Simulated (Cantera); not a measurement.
Cantera with NASA thermochemical tables; ideal gases at 1 bar, condensed phases pure. Values are per mole of reaction as written; species without (g) are pure solids or liquids, kept so even where they would boil at 1 bar. TiC: taken at fixed stoichiometry.

**Question.** Between 475 and 975 K, where is each reaction favourable under standard conditions?
- 4 TiCl₂ + CCl₄(g) = 4 TiCl₃ + C
- Cl₂(g) + TiC = C + TiCl₂

**Answer.** 
- 4 TiCl₂ + CCl₄(g) = 4 TiCl₃ + C: ΔG° is -686 kJ at 475 K and -646 kJ at 975 K; it stays negative (K > 1). ΔH° is -721 kJ and ΔS° -77 J/K at 975 K.
- Cl₂(g) + TiC = C + TiCl₂: ΔG° is -259 kJ at 475 K and -186 kJ at 975 K; it stays negative (K > 1). ΔH° is -323 kJ and ΔS° -140 J/K at 975 K.
